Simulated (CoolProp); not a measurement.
The fluid at 373.99 K and 0.00458 MPa flows at 0.1 m/s in a round tube of 25 mm bore and 15 µm roughness, fully developed (64/Re and Nu = 3.66 if laminar; Colebrook and Gnielinski if turbulent). The same conditions are run with several fluids, on thermodynamics alone (safety and materials aside).

Model: reference Helmholtz-energy equation of state of each fluid (toluene: Lemmon 2006; oxygen: Schmidt 1985; R124: de Vries 1995; R1234yf: Lemmon 2022; R227EA: Lemmon 2016), in CoolProp.

### Question
Rank toluene, oxygen, R124, R1234yf, R227EA by Reynolds number, highest first.

### Answer
R227EA (43.1), toluene (39.3), R124 (31.1), R1234yf (27.1), oxygen (4.80)

```json
[
 {"fluid": "toluene", "Darcy friction factor": "1.63", "pressure drop (Pa/m)": "0.0443", "heat-transfer coefficient (W/(m² K))": "2.49", "mass flow (kg/h)": "0.0240"},
 {"fluid": "oxygen", "Darcy friction factor": "13.3", "pressure drop (Pa/m)": "0.126", "heat-transfer coefficient (W/(m² K))": "4.70", "mass flow (kg/h)": "0.00833"},
 {"fluid": "R124", "Darcy friction factor": "2.06", "pressure drop (Pa/m)": "0.0829", "heat-transfer coefficient (W/(m² K))": "2.83", "mass flow (kg/h)": "0.0355"},
 {"fluid": "R1234yf", "Darcy friction factor": "2.36", "pressure drop (Pa/m)": "0.0794", "heat-transfer coefficient (W/(m² K))": "2.96", "mass flow (kg/h)": "0.0297"},
 {"fluid": "R227EA", "Darcy friction factor": "1.48", "pressure drop (Pa/m)": "0.0744", "heat-transfer coefficient (W/(m² K))": "2.79", "mass flow (kg/h)": "0.0443"}
]
```

Above 300 K oxygen's equation is extrapolated.

Transport values come from each fluid's own correlations; those of R124, R1234yf, R227EA are estimates that may be off by 10 % or more.
